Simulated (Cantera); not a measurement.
Standard-state values (1 bar) from the NASA 1993 polynomials, evaluated with Cantera. Values are per mole of reaction as written; species without (g) are pure solids or liquids, kept so even where they would boil at 1 bar. TiO: taken at fixed stoichiometry.

### Question
Between 2598 and 2973 K, where is each reaction favourable under standard conditions?
- 2 Ti4O7 = 3 O2(g) + 8 TiO

### Answer
- 2 Ti4O7 = 3 O2(g) + 8 TiO: ΔG° is 1258 kJ at 2598 K and 1103 kJ at 2973 K; it stays positive (K < 1). ΔH° is 2318 kJ and ΔS° 409 J/K at 2973 K.
